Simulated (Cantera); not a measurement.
A perfectly stirred reactor is fed with 1.31 % CH4, 93.3 % H2, 0.168 % O2, 5.22 % H2O, at 32.3 Torr; it is held at 2700 K, and followed from long to short residence time.

Computed with Cantera and GRI-Mech 3.0 (53 species, 325 reactions). Radical loss at walls, strong at low pressure, is not modelled.

One state of this run: x CH4 = 1.11e-8; x H2 = 0.721; x O2 = 1.04e-5; x H2O2 = 2.34e-10; x CH2CO = <1e-12; x C2H2 = 1.26e-11; x C2H = <1e-12. x: mole fraction; the columns are a selection and need not sum to one.

Question: Which value of τ (s) does it belong to?
A) 3.1
B) 0.37
C) 0.015
D) 1.1

Answer: A, 3.1
